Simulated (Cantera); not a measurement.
Cantera run:

```python
import numpy as np
import cantera as ct

gas_names = """
    C CN CO CO2 C2 CCN CNC C2N2 C2O C3 C3O2 C4 C4N2 C5 N NCO NO NO2 NO3 N2 N2O O O2 O3 Si SiC SiC2 SiN
    SiO SiO2 Si2 Si2C Si2N Si3
""".split()
cond_names = """
    C(gr) Si(cr) Si(L) SiC(b) SiO2(Lqz) SiO2(hqz) SiO2(L) Si2N2O(s) Si3N4(a)
""".split()


# ... load() reads the species with a 1 bar reference pressure and builds the phases ...
atoms = {
    'SiC': {'Si': 1, 'C': 1},
    'CO2': {'C': 1, 'O': 2},
    'N2': {'N': 2},
}
top_T = {'C(gr)': 4500, 'SiC(b)': 3050, 'Si2N2O(s)': 2100, 'Si3N4(a)': 2400}  # K; cautious upper limits of use, not melting points


# ... equilibrate(T, P, feed) seeds the gas with the atoms and calls Mixture.equilibrate('TP', solver="vcs", rtol=1e-11, max_steps=5000) ...
results = []
P = 1333.22  # Pa
for T in [1098, 1148, 1198, 1248, 1298, 1348, 1398, 1448, 1498, 1548, 1598]:
    for m in [0.079, 0.13, 0.22, 0.36, 0.59, 0.97, 1.6, 2.6, 4.3]:
        feed = {'SiC': 1, 'CO2': m, 'N2': 200}  # mol
        mix = equilibrate(T, P, feed)
        results.append((T, P, feed, dict(zip(mix.species_names, mix.species_moles))))

for T, P, feed, n in results:
    print(f"{T:7g} {feed['CO2']:10.4g}  " + (" + ".join(c for c in cond_names if n.get(c, 0) > 1e-12) or "gas only"))
```

Result:

```
   1098      0.079  C(gr) + Si2N2O(s) + Si3N4(a)
   1098       0.13  C(gr) + Si2N2O(s) + Si3N4(a)
   1098       0.22  C(gr) + Si2N2O(s) + Si3N4(a)
   1098       0.36  C(gr) + Si2N2O(s)
   1098       0.59  C(gr) + Si2N2O(s)
   1098       0.97  C(gr) + Si2N2O(s)
   1098        1.6  SiO2(hqz) + Si2N2O(s)
   1098        2.6  SiO2(hqz) + Si2N2O(s)
   1098        4.3  SiO2(hqz)
   1148      0.079  C(gr) + Si2N2O(s) + Si3N4(a)
   1148       0.13  C(gr) + Si2N2O(s) + Si3N4(a)
   1148       0.22  C(gr) + Si2N2O(s) + Si3N4(a)
   1148       0.36  C(gr) + Si2N2O(s)
   1148       0.59  C(gr) + Si2N2O(s)
   1148       0.97  C(gr) + Si2N2O(s)
   1148        1.6  SiO2(hqz) + Si2N2O(s)
   1148        2.6  SiO2(hqz) + Si2N2O(s)
   1148        4.3  SiO2(hqz)
   1198      0.079  C(gr) + Si2N2O(s) + Si3N4(a)
   1198       0.13  C(gr) + Si2N2O(s) + Si3N4(a)
   1198       0.22  C(gr) + Si2N2O(s) + Si3N4(a)
   1198       0.36  C(gr) + Si2N2O(s)
   1198       0.59  C(gr) + Si2N2O(s)
   1198       0.97  C(gr) + Si2N2O(s)
   1198        1.6  SiO2(hqz) + Si2N2O(s)
   1198        2.6  SiO2(hqz) + Si2N2O(s)
   1198        4.3  SiO2(hqz)
   1248      0.079  C(gr) + Si2N2O(s) + Si3N4(a)
   1248       0.13  C(gr) + Si2N2O(s) + Si3N4(a)
   1248       0.22  C(gr) + Si2N2O(s) + Si3N4(a)
   1248       0.36  C(gr) + Si2N2O(s)
   1248       0.59  C(gr) + Si2N2O(s)
   1248       0.97  C(gr) + Si2N2O(s)
   1248        1.6  SiO2(hqz) + Si2N2O(s)
   1248        2.6  SiO2(hqz) + Si2N2O(s)
   1248        4.3  SiO2(hqz)
   1298      0.079  C(gr) + Si2N2O(s) + Si3N4(a)
   1298       0.13  C(gr) + Si2N2O(s) + Si3N4(a)
   1298       0.22  C(gr) + Si2N2O(s) + Si3N4(a)
   1298       0.36  C(gr) + Si2N2O(s)
   1298       0.59  C(gr) + Si2N2O(s)
   1298       0.97  C(gr) + Si2N2O(s)
   1298        1.6  SiO2(hqz) + Si2N2O(s)
   1298        2.6  SiO2(hqz) + Si2N2O(s)
   1298        4.3  SiO2(hqz)
   1348      0.079  C(gr) + Si2N2O(s) + Si3N4(a)
   1348       0.13  C(gr) + Si2N2O(s) + Si3N4(a)
   1348       0.22  C(gr) + Si2N2O(s) + Si3N4(a)
   1348       0.36  C(gr) + Si2N2O(s)
   1348       0.59  C(gr) + Si2N2O(s)
   1348       0.97  C(gr) + Si2N2O(s)
   1348        1.6  SiO2(hqz) + Si2N2O(s)
   1348        2.6  SiO2(hqz) + Si2N2O(s)
   1348        4.3  SiO2(hqz)
   1398      0.079  C(gr) + SiC(b) + Si2N2O(s)
   1398       0.13  C(gr) + SiC(b) + Si2N2O(s)
   1398       0.22  C(gr) + SiC(b) + Si2N2O(s)
   1398       0.36  C(gr) + Si2N2O(s)
   1398       0.59  C(gr) + Si2N2O(s)
   1398       0.97  C(gr) + Si2N2O(s)
   1398        1.6  SiO2(hqz) + Si2N2O(s)
   1398        2.6  SiO2(hqz) + Si2N2O(s)
   1398        4.3  SiO2(hqz)
   1448      0.079  SiC(b) + Si2N2O(s)
   1448       0.13  SiC(b) + Si2N2O(s)
   1448       0.22  SiC(b) + Si2N2O(s)
   1448       0.36  C(gr) + SiC(b) + Si2N2O(s)
   1448       0.59  C(gr) + Si2N2O(s)
   1448       0.97  C(gr) + Si2N2O(s)
   1448        1.6  SiO2(hqz) + Si2N2O(s)
   1448        2.6  SiO2(hqz) + Si2N2O(s)
   1448        4.3  SiO2(hqz)
   1498      0.079  SiC(b) + Si2N2O(s)
   1498       0.13  SiC(b) + Si2N2O(s)
   1498       0.22  SiC(b) + Si2N2O(s)
   1498       0.36  SiC(b) + Si2N2O(s)
   1498       0.59  SiC(b) + Si2N2O(s)
   1498       0.97  SiC(b) + Si2N2O(s)
   1498        1.6  SiO2(hqz) + Si2N2O(s)
   1498        2.6  SiO2(hqz) + Si2N2O(s)
   1498        4.3  SiO2(hqz)
   1548      0.079  SiC(b) + Si2N2O(s) + Si3N4(a)
   1548       0.13  SiC(b) + Si2N2O(s)
   1548       0.22  SiC(b) + Si2N2O(s)
   1548       0.36  SiC(b) + Si2N2O(s)
   1548       0.59  SiC(b) + Si2N2O(s)
   1548       0.97  SiC(b) + Si2N2O(s)
   1548        1.6  Si2N2O(s)
   1548        2.6  SiO2(hqz)
   1548        4.3  SiO2(hqz)
   1598      0.079  SiC(b) + Si3N4(a)
   1598       0.13  SiC(b) + Si2N2O(s) + Si3N4(a)
   1598       0.22  SiC(b) + Si2N2O(s)
   1598       0.36  SiC(b) + Si2N2O(s)
   1598       0.59  SiC(b) + Si2N2O(s)
   1598       0.97  SiC(b) + Si2N2O(s)
   1598        1.6  Si2N2O(s)
   1598        2.6  SiO2(hqz)
   1598        4.3  SiO2(hqz)
```

Equilibrium computed with Cantera from the NASA thermochemical tables; the gas is ideal and each condensed phase is pure. N2 is the only nitrogen source here; it is nearly inert below about 1500 K, so the nitride shown seldom forms there in practice. Mutual solubility and eutectic melting of coexisting phases are not modelled. The tables hold silica as quartz up to 1696 K and as liquid above; real silica turns to tridymite and cristobalite and melts near 1996 K.
